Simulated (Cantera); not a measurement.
What does this Cantera script print?

```python
import numpy as np
import cantera as ct

gas_names = [...]  # 113 gases of nasa_gas.yaml made of C, F, H, Si
cond_names = """
    C(gr) C6H6(L) C7H8(L) C8H18(L),n-octa Si(cr) Si(L) SiC(b)
""".split()


# ... load() reads the species with a 1 bar reference pressure and builds the phases ...
atoms = {
    'CHF3': {'C': 1, 'H': 1, 'F': 3},
    'Si': {'Si': 1},
}
top_T = {'C(gr)': 4500, 'SiC(b)': 3050}  # K; cautious upper limits of use, not melting points


# ... equilibrate(T, P, feed) seeds the gas with the atoms and calls Mixture.equilibrate('TP', solver="gibbs", rtol=1e-10, max_steps=50000) ...
results = []
T = 2773.15  # K
P = 13332.2  # Pa
for m in [0.023, 0.027, 0.033, 0.04, 0.048, 0.057, 0.069, 0.083, 0.1, 0.12, 0.15, 0.17, 0.21]:
    feed = {'CHF3': 1, 'Si': m}  # mol
    mix = equilibrate(T, P, feed)
    results.append((T, P, feed, dict(zip(mix.species_names, mix.species_moles))))
    x = sorted(zip(gas.X, gas.species_names), reverse=True)
    print(f"T = {T:g} K  P = {P:g} Pa  n(Si) = {m:g} mol  gas = {mix.phase_moles(0):.4g} mol")
    print("   x: " + "  ".join(f"{s} {v:.3e}" for v, s in x if v > 1e-05))
    print("   condensed (mol): " + ("  ".join(f"{mix.phase(i).name} {mix.phase_moles(i):.4g}"
          for i in range(1, mix.n_phases) if mix.phase_moles(i) > 1e-12) or "none"))
```

It prints:

```
T = 2773.15 K  P = 13332.2 Pa  n(Si) = 0.023 mol  gas = 2.324 mol
   x: HF 4.300e-01  F 2.947e-01  CF2 2.336e-01  CF 2.041e-02  SiF4 9.697e-03  CF4 6.304e-03  CF3 4.541e-03  H 2.403e-04  SiF3 1.980e-04  C3 1.697e-04  C2F2 6.532e-05  C 3.674e-05  C2 1.648e-05
   condensed (mol): C(gr) 0.3826
T = 2773.15 K  P = 13332.2 Pa  n(Si) = 0.027 mol  gas = 2.318 mol
   x: HF 4.311e-01  F 2.937e-01  CF2 2.320e-01  CF 2.034e-02  SiF4 1.141e-02  CF4 6.218e-03  CF3 4.494e-03  H 2.417e-04  SiF3 2.338e-04  C3 1.697e-04  C2F2 6.487e-05  C 3.674e-05  C2 1.648e-05
   condensed (mol): C(gr) 0.3884
T = 2773.15 K  P = 13332.2 Pa  n(Si) = 0.033 mol  gas = 2.31 mol
   x: HF 4.327e-01  F 2.921e-01  CF2 2.296e-01  CF 2.024e-02  SiF4 1.400e-02  CF4 6.088e-03  CF3 4.424e-03  SiF3 2.883e-04  H 2.439e-04  C3 1.697e-04  C2F2 6.419e-05  C 3.674e-05  C2 1.648e-05
   condensed (mol): C(gr) 0.397
T = 2773.15 K  P = 13332.2 Pa  n(Si) = 0.04 mol  gas = 2.299 mol
   x: HF 4.346e-01  F 2.903e-01  CF2 2.267e-01  CF 2.011e-02  SiF4 1.704e-02  CF4 5.938e-03  CF3 4.341e-03  SiF3 3.532e-04  H 2.465e-04  C3 1.697e-04  C2F2 6.339e-05  C 3.674e-05  C2 1.648e-05
   condensed (mol): C(gr) 0.4071
T = 2773.15 K  P = 13332.2 Pa  n(Si) = 0.048 mol  gas = 2.288 mol
   x: HF 4.369e-01  F 2.882e-01  CF2 2.234e-01  SiF4 2.055e-02  CF 1.996e-02  CF4 5.767e-03  CF3 4.247e-03  SiF3 4.291e-04  H 2.496e-04  C3 1.697e-04  C2F2 6.247e-05  C 3.674e-05  C2 1.648e-05
   condensed (mol): C(gr) 0.4186
T = 2773.15 K  P = 13332.2 Pa  n(Si) = 0.057 mol  gas = 2.275 mol
   x: HF 4.394e-01  F 2.858e-01  CF2 2.197e-01  SiF4 2.454e-02  CF 1.980e-02  CF4 5.576e-03  CF3 4.141e-03  SiF3 5.167e-04  H 2.532e-04  C3 1.697e-04  C2F2 6.142e-05  C 3.674e-05  C2 1.648e-05
   condensed (mol): C(gr) 0.4315
T = 2773.15 K  P = 13332.2 Pa  n(Si) = 0.069 mol  gas = 2.257 mol
   x: HF 4.428e-01  F 2.825e-01  CF2 2.147e-01  SiF4 2.993e-02  CF 1.957e-02  CF4 5.323e-03  CF3 4.000e-03  SiF3 6.376e-04  H 2.581e-04  C3 1.697e-04  C2F2 6.002e-05  C 3.674e-05  C2 1.648e-05
   condensed (mol): C(gr) 0.4487
T = 2773.15 K  P = 13332.2 Pa  n(Si) = 0.083 mol  gas = 2.236 mol
   x: HF 4.469e-01  F 2.785e-01  CF2 2.087e-01  SiF4 3.633e-02  CF 1.929e-02  CF4 5.031e-03  CF3 3.834e-03  SiF3 7.848e-04  H 2.642e-04  C3 1.697e-04  C2F2 5.835e-05  C 3.674e-05  C2 1.648e-05
   condensed (mol): C(gr) 0.4687
T = 2773.15 K  P = 13332.2 Pa  n(Si) = 0.1 mol  gas = 2.211 mol
   x: HF 4.520e-01  F 2.736e-01  CF2 2.013e-01  SiF4 4.425e-02  CF 1.895e-02  CF4 4.682e-03  CF3 3.633e-03  SiF3 9.733e-04  H 2.721e-04  C3 1.697e-04  C2F2 5.629e-05  C 3.674e-05  C2 1.648e-05
   condensed (mol): C(gr) 0.493
T = 2773.15 K  P = 13332.2 Pa  n(Si) = 0.12 mol  gas = 2.181 mol
   x: HF 4.582e-01  F 2.675e-01  CF2 1.925e-01  SiF4 5.381e-02  CF 1.853e-02  CF4 4.280e-03  CF3 3.396e-03  SiF3 1.210e-03  H 2.821e-04  C3 1.697e-04  C2F2 5.382e-05  C 3.674e-05  C2 1.648e-05
   condensed (mol): C(gr) 0.5215
T = 2773.15 K  P = 13332.2 Pa  n(Si) = 0.15 mol  gas = 2.136 mol
   x: HF 4.679e-01  F 2.579e-01  CF2 1.788e-01  SiF4 6.862e-02  CF 1.786e-02  CF4 3.695e-03  CF3 3.042e-03  SiF3 1.601e-03  H 2.988e-04  C3 1.697e-04  C2F2 5.000e-05  C 3.674e-05  C2 1.648e-05
   condensed (mol): C(gr) 0.564
T = 2773.15 K  P = 13332.2 Pa  n(Si) = 0.17 mol  gas = 2.105 mol
   x: HF 4.746e-01  F 2.510e-01  CF2 1.695e-01  SiF4 7.885e-02  CF 1.739e-02  CF4 3.318e-03  CF3 2.806e-03  SiF3 1.890e-03  H 3.114e-04  C3 1.697e-04  C2F2 4.739e-05  C 3.674e-05  C2 1.648e-05
   condensed (mol): C(gr) 0.5922
T = 2773.15 K  P = 13332.2 Pa  n(Si) = 0.21 mol  gas = 2.044 mol
   x: HF 4.889e-01  F 2.363e-01  CF2 1.501e-01  SiF4 1.002e-01  CF 1.637e-02  CF4 2.604e-03  SiF3 2.551e-03  CF3 2.340e-03  H 3.408e-04  C3 1.697e-04  C2F2 4.198e-05  C 3.674e-05  C2 1.648e-05  SiF2 1.102e-05
   condensed (mol): C(gr) 0.6481
```

Equilibrium computed with Cantera from the NASA thermochemical tables; the gas is ideal and each condensed phase is pure. The tables' values for SiF3, SiF2 are old estimates; treat these amounts as uncertain. Gases not in the tables: C2F6 and larger saturated fluorocarbons.
